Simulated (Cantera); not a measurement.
Stirred combustor or abatement burner

A perfectly stirred reactor is fed with 9.22 % CO, 9.22 % H₂, 1.20 % CH₄, 16.9 % O₂, 63.4 % N₂, 0.120 % CO₂, equivalence ratio 0.69, at 3750 Torr; it is adiabatic with a 473 K inlet, and is followed from long to short residence time, starting on the burning branch (τ in s: 0.028, 0.013, 0.0063, 0.003, 0.0014, 0.00066, 0.00031, 0.00015, 7e-05).

Detailed kinetics in Cantera: GRI-Mech 3.0 (53 species, 325 reactions).

| τ (s) | T (K) | x CO | x H₂ | x CH₄ | x N₂O | x H₂O₂ | x CH₂O |
|---|---|---|---|---|---|---|---|
| 0.028 | 2148 | 0.00123 | 0.000248 | 6.65e-7 | 7.21e-7 | 2.11e-7 | 1.02e-7 |
| 0.013 | 2145 | 0.00155 | 0.000301 | 1.30e-6 | 8.09e-7 | 2.22e-7 | 2.03e-7 |
| 0.0063 | 2140 | 0.00210 | 0.000393 | 2.33e-6 | 9.51e-7 | 2.43e-7 | 3.71e-7 |
| 0.0030 | 2129 | 0.00307 | 0.000559 | 4.02e-6 | 1.15e-6 | 2.81e-7 | 6.56e-7 |
| 0.0014 | 2111 | 0.00469 | 0.000844 | 6.78e-6 | 1.36e-6 | 3.48e-7 | 1.13e-6 |
| 0.00066 | 2084 | 0.00716 | 0.00128 | 1.12e-5 | 1.47e-6 | 4.49e-7 | 1.88e-6 |
| 0.00031 | 2045 | 0.0108 | 0.00193 | 1.88e-5 | 1.44e-6 | 5.97e-7 | 3.10e-6 |
| 0.00015 | 1991 | 0.0157 | 0.00280 | 3.20e-5 | 1.31e-6 | 8.06e-7 | 5.04e-6 |
| 7.0e-5 | 1914 | 0.0229 | 0.00402 | 5.94e-5 | 1.13e-6 | 1.15e-6 | 8.59e-6 |
x: mole fraction; the columns are a selection and need not sum to one.
